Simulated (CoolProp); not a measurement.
A single-stage vapour-compression cycle with the fluid: evaporating at 312.15 K (dew point), condensing at 378.15 K (bubble point), superheat 5 K, subcooling 8 K, compressor efficiency 0.75, no pressure losses. The same conditions are run with several fluids, on thermodynamics alone (safety and materials aside).

The numbers come from the reference Helmholtz-energy equation of state of each fluid (dimethyl ether: Wu 2011; dimethyl carbonate: Zhou 2011; vinyl chloride: Thol 2022; the fluoroketone C6F12O (FK-5-1-12): McLinden 2015; n-pentane: Thol 2019; acetone: Lemmon 2006) in CoolProp.

```
fluid                                cooling COP  pressure ratio  discharge temperature (K)  refrigerating effect (kJ/kg)  volumetric capacity (kJ/m³)
-----------------------------------  -----------  --------------  -------------------------  ----------------------------  ---------------------------
dimethyl ether                              2.41            4.16                      402.8                           226                         3990
dimethyl carbonate                          3.02            11.1                        ___                           305                          150
vinyl chloride                              2.74            4.31                        ___                           217                         3340
the fluoroketone C6F12O (FK-5-1-12)         1.66            7.16                      378.1                          28.8                          256
n-pentane                                   2.64            5.92                      378.1                           217                          ___
acetone                                     3.03            7.76                      413.1                           395                          490
```

Question: Some entries are withheld; supply them.

Answer: 
- dimethyl carbonate, discharge temperature (K): 395.7
- vinyl chloride, discharge temperature (K): 418.5
- n-pentane, volumetric capacity (kJ/m³): 694

The compression ends wet for: the fluoroketone C6F12O (FK-5-1-12); n-pentane.
